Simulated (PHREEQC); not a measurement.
PHREEQC input (ion-association model, phreeqc.dat):

```
SOLUTION 1
  temp 5
  units mol/kgw
  pH 7 charge
  N(5) 0.22
  S(6) 0.02173
  K 0.00146
  Cu(2) 0.021
END
```

Output (species under 1e-10 mol/kgw left out):

```
Initial solution 1.

-----------------------------Solution composition------------------------------

	Elements           Molality       Moles

	Cu(2)             2.100e-02   2.100e-02
	K                 1.460e-03   1.460e-03
	N(5)              2.200e-01   2.200e-01
	S(6)              2.173e-02   2.173e-02

----------------------------Description of solution----------------------------

                                       pH  =   0.793      Charge balance
                                       pe  =   4.000
    Specific Conductance (µS/cm,   5°C)  = 40735
                        Density (g/cm³)  =   1.01105
                               Volume (L)  =   1.00622
                        Activity of water  =   0.992
                 Ionic strength (mol/kgw)  =   2.689e-01
                       Mass of water (kg)  =   1.000e+00
                 Total alkalinity (eq/kg)  =  -2.200e-01
                       Temperature (°C)  =   5.00
                  Electrical balance (eq)  =  -6.072e-17
 Percent error, 100*(Cat-|An|)/(Cat+|An|)  =  -0.00
                               Iterations  =   8
                                  Total H  = 1.112324e+02
                                  Total O  = 5.625314e+01

----------------------------Distribution of species----------------------------

                                               Log       Log       Log    mole V
   Species          Molality    Activity  Molality  Activity     Gamma  cm³/mol

   H+              2.037e-01   1.611e-01    -0.691    -0.793    -0.102      0.00
   H2O             5.551e+01   9.921e-01     1.744    -0.003     0.000     18.02
Cu(2)         2.100e-02
   Cu+2            1.983e-02   6.137e-03    -1.703    -2.212    -0.509    -25.82
   CuSO4           1.169e-03   1.244e-03    -2.932    -2.905     0.027      9.62
   CuOH+           5.374e-10   3.778e-10    -9.270    -9.423    -0.153     (0)
K             1.460e-03
   K+              1.452e-03   1.012e-03    -2.838    -2.995    -0.157      8.49
   KSO4-           7.663e-06   5.628e-06    -5.116    -5.250    -0.134     33.60
N(5)          2.200e-01
   NO3-            2.200e-01   1.487e-01    -0.658    -0.828    -0.170     27.25
S(6)          2.173e-02
   HSO4-           1.631e-02   1.212e-02    -1.788    -1.916    -0.129     38.58
   SO4-2           4.245e-03   1.151e-03    -2.372    -2.939    -0.567     11.81
   CuSO4           1.169e-03   1.244e-03    -2.932    -2.905     0.027      9.62
   KSO4-           7.663e-06   5.628e-06    -5.116    -5.250    -0.134     33.60

------------------------------Saturation indices-------------------------------

  Phase               SI** log IAP   log K(278 K,   1 atm)

  H2(g)            -9.61    -12.64   -3.03  H2
  H2O(g)           -2.06     -0.00    2.06  H2O
  O2(g)           -71.31    -74.02   -2.71  O2

**For a gas, SI = log10(fugacity). Fugacity = pressure * phi / 1 atm.
  For ideal gases, phi = 1.
```

No solid was allowed to form. Away from 25 °C the constants follow the database's enthalpies or fits; those with neither stay at their 25 °C values. Rows of some solids may be left out of the saturation table. The pe isn't typed and stays at its default of 4, so the indices of metals, sulfur and redox gases mean little. Solids whose constants lack an enthalpy keep their 25 °C log K in the table.
